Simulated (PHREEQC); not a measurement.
Part of a PHREEQC output (ion-association model, phreeqc.dat) (species under 1e-09 mol/kgw left out):

```
Initial solution 1.

-----------------------------Solution composition------------------------------

	Elements           Molality       Moles

	Cl                1.900e-03   1.900e-03
	Fe(3)             1.540e-03   1.540e-03
	K                 7.800e-02   7.800e-02
	S(6)              4.131e-02   4.131e-02

----------------------------Description of solution----------------------------

                                       pH  =   3.110      Charge balance
                                       pe  =   4.000
    Specific Conductance (µS/cm,  25°C)  = 8598
                        Density (g/cm³)  =   1.00274
                               Volume (L)  =   1.00443
                        Activity of water  =   0.998
                 Ionic strength (mol/kgw)  =   1.076e-01
                       Mass of water (kg)  =   1.000e+00
                 Total alkalinity (eq/kg)  =  -4.980e-03
                       Temperature (°C)  =  25.00
                  Electrical balance (eq)  =   1.703e-12
 Percent error, 100*(Cat-|An|)/(Cat+|An|)  =   0.00
                               Iterations  =  10
                                  Total H  = 1.110147e+02
                                  Total O  = 5.567166e+01

----------------------------Distribution of species----------------------------

                                               Log       Log       Log    mole V
   Species          Molality    Activity  Molality  Activity     Gamma  cm³/mol

   H+              9.448e-04   7.770e-04    -3.025    -3.110    -0.085      0.00
   H2O             5.551e+01   9.980e-01     1.744    -0.001     0.000     18.07
Cl            1.900e-03
   Cl-             1.899e-03   1.446e-03    -2.721    -2.840    -0.118     18.35
   FeCl+2          7.427e-07   2.729e-07    -6.129    -6.564    -0.435     (0)
   FeCl2+          2.264e-09   1.762e-09    -8.645    -8.754    -0.109     (0)
Fe(3)         1.540e-03
   FeSO4+          1.047e-03   8.153e-04    -2.980    -3.089    -0.109     (0)
   Fe(SO4)2-       2.731e-04   2.123e-04    -3.564    -3.673    -0.110     (0)
   FeOH+2          1.411e-04   5.182e-05    -3.851    -4.285    -0.435     (0)
   Fe+3            3.632e-05   6.249e-06    -4.440    -5.204    -0.764     (0)
   Fe(OH)2+        2.812e-05   2.204e-05    -4.551    -4.657    -0.106     (0)
   FeHSO4+2        4.651e-06   1.696e-06    -5.332    -5.770    -0.438     (0)
   Fe2(OH)2+4      4.085e-06   7.228e-08    -5.389    -7.141    -1.752     (0)
   FeCl+2          7.427e-07   2.729e-07    -6.129    -6.564    -0.435     (0)
   Fe3(OH)4+5      1.820e-07   3.329e-10    -6.740    -9.478    -2.738     (0)
   Fe(OH)3         3.558e-09   3.647e-09    -8.449    -8.438     0.011     (0)
   FeCl2+          2.264e-09   1.762e-09    -8.645    -8.754    -0.109     (0)
K             7.800e-02
   K+              7.216e-02   5.476e-02    -1.142    -1.262    -0.120      9.25
   KSO4-           5.841e-03   4.578e-03    -2.234    -2.339    -0.106     34.38
S(6)          4.131e-02
   SO4-2           3.271e-02   1.190e-02    -1.485    -1.924    -0.439     15.63
   KSO4-           5.841e-03   4.578e-03    -2.234    -2.339    -0.106     34.38
   HSO4-           1.157e-03   8.989e-04    -2.937    -3.046    -0.110     40.55
   FeSO4+          1.047e-03   8.153e-04    -2.980    -3.089    -0.109     (0)
   Fe(SO4)2-       2.731e-04   2.123e-04    -3.564    -3.673    -0.110     (0)
   FeHSO4+2        4.651e-06   1.696e-06    -5.332    -5.770    -0.438     (0)

------------------------------Saturation indices-------------------------------

  Phase               SI** log IAP   log K(298 K,   1 atm)

  Fe(OH)3(a)       -0.77      4.12    4.89  Fe(OH)3
  Goethite          5.12      4.12   -1.00  FeOOH
  H2(g)           -14.27    -17.37   -3.10  H2
  H2O(g)           -1.50     -0.00    1.50  H2O
  Hematite         12.25      8.25   -4.01  Fe2O3
  Jarosite-K        7.14     -2.07   -9.21  KFe3(SO4)2(OH)6
  O2(g)           -54.75    -57.64   -2.89  O2
  Sylvite          -5.00     -4.10    0.90  KCl

**For a gas, SI = log10(fugacity). Fugacity = pressure * phi / 1 atm.
  For ideal gases, phi = 1.
```

### Question
What share of the K does its main species hold, and what mean charge does dissolved K carry?

### Answer
K+ holds 93 % of the K; over all its species the charge per K is 0.85.

Precipitation was switched off in this run. The solution is supersaturated, for example in Jarosite-K, Hematite (slow to form), so a real one may precipitate; this is no full list. Rows of some solids may be left out of the saturation table. The pe isn't typed and stays at its default of 4, so the indices of metals, sulfur and redox gases mean little.
